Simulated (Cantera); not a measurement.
**Reactions in the system Al-F-H-N**

Source: NASA polynomial tables (part measured, part estimated), evaluated in Cantera. Values are per mole of reaction as written; species without (g) are pure solids or liquids, kept so even where they would boil at 1 bar.

3 HF(g) + NF₃(g) + 2 Al ⇌ 2 AlF₃(g) + NH₃(g)

```csv
T (K),ΔH° (kJ),ΔS° (J/K),ΔG° (kJ),log10 K
1550,-1561.2,-150.7,-1327.6,44.74
1650,-1562.7,-151.6,-1312.5,41.55
1750,-1564.2,-152.5,-1297.3,38.72
1850,-1565.7,-153.3,-1282.0,36.20
1950,-1567.1,-154.1,-1266.7,33.93
2050,-1568.6,-154.8,-1251.2,31.88
2150,-1570.1,-155.5,-1235.7,30.02
2250,-1571.5,-156.2,-1220.1,28.32
2350,-1573.0,-156.8,-1204.5,26.77
2450,-1574.6,-157.5,-1188.7,25.34
```
